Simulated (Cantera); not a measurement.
An adiabatic, constant-volume homogeneous reactor starts with C3H8 : O2 : N2 = 1 : 6.67 : 25.1 (molar parts), equivalence ratio 0.75, at 1175 K and 7500 Torr. Integrator tolerance rtol = 1e-08.

Detailed kinetics in Cantera: GRI-Mech 3.0 (53 species, 325 reactions). GRI-Mech 3.0 was tuned for natural gas; its chemistry of propane as a main component is partial and can be far from experiment.

Problem. What does this change do: initial temperature 1175 to 1575 K?

Solution. 
| quantity | before | after |
|---|---|---|
| time of steepest temperature rise | 2.42 ms | 8.93 µs |
| temperature at 0.100 s | 2841 K | 3019 K |
| equilibrium temperature | 2841 K | 3019 K |
| x(C3H8) at 0.100 s | <1e-12 (gas-phase equilibrium <1e-12) | <1e-12 (gas-phase equilibrium <1e-12) |
| x(O2) at 0.100 s | 0.0440 (gas-phase equilibrium 0.0440) | 0.0451 (gas-phase equilibrium 0.0451) |
| x(O) at 0.100 s | 0.00267 (gas-phase equilibrium 0.00267) | 0.00573 (gas-phase equilibrium 0.00573) |
| x(N2O) at 0.100 s | 4.64e-6 (gas-phase equilibrium 4.64e-6) | 5.25e-6 (gas-phase equilibrium 5.25e-6) |
| x(H2O2) at 0.100 s | 1.53e-6 (gas-phase equilibrium 1.53e-6) | 1.71e-6 (gas-phase equilibrium 1.71e-6) |
| x(CH2O) at 0.100 s | 3.44e-10 (gas-phase equilibrium 3.44e-10) | 9.77e-10 (gas-phase equilibrium 9.77e-10) |
Above 3000 K some thermodynamic fits are extrapolated.

Problem. What does this change do: 1.6 parts CO2 added?

Solution. 
| quantity | before | after |
|---|---|---|
| time of steepest temperature rise | 2.42 ms | 2.53 ms |
| temperature at 0.100 s | 2841 K | 2745 K |
| equilibrium temperature | 2841 K | 2745 K |
| x(C3H8) at 0.100 s | <1e-12 (gas-phase equilibrium <1e-12) | <1e-12 (gas-phase equilibrium <1e-12) |
| x(O2) at 0.100 s | 0.0440 (gas-phase equilibrium 0.0440) | 0.0439 (gas-phase equilibrium 0.0439) |
| x(O) at 0.100 s | 0.00267 (gas-phase equilibrium 0.00267) | 0.00186 (gas-phase equilibrium 0.00186) |
| x(N2O) at 0.100 s | 4.64e-6 (gas-phase equilibrium 4.64e-6) | 3.79e-6 (gas-phase equilibrium 3.79e-6) |
| x(H2O2) at 0.100 s | 1.53e-6 (gas-phase equilibrium 1.53e-6) | 1.24e-6 (gas-phase equilibrium 1.24e-6) |
| x(CH2O) at 0.100 s | 3.44e-10 (gas-phase equilibrium 3.44e-10) | 2.36e-10 (gas-phase equilibrium 2.36e-10) |
